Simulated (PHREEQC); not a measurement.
Synthetic water in mmol/kgw, 49 °C, pH 6.53, pe 2.8:

```
constituent           mmol/kgw
--------------------  --------
Na                         273
K                         43.5
Ca                        3.89
Mg                        8.01
Cl                         166
S(6)                        82
Alkalinity (meq/kgw)     0.133
Mn(2)                     9.61
Br                      0.0783
Sr                        2.57
Fe(2)                    0.146
```

Valence states are taken as typed.

Model: ion-association model, wateq4f.dat, run in PHREEQC.

Task: The ionic strength comes out as 0.368 mol/kgw. What activity coefficients do FeCl+, CaHCO3+, MnHCO3+, KSO4-, Mn+2 get?

Result: FeCl+ 0.69, CaHCO3+ 0.71, MnHCO3+ 0.69, KSO4- 0.70, Mn+2 0.26.

This is a speciation only: nothing precipitates in the calculation. The solution is supersaturated, for example in Celestite, Rhodochrosite, so a real one may precipitate; this is no full list. Complexes and solids missing from the database can't appear. At this temperature some constants are extrapolated from 25 °C, and those without enthalpy data are left unchanged.
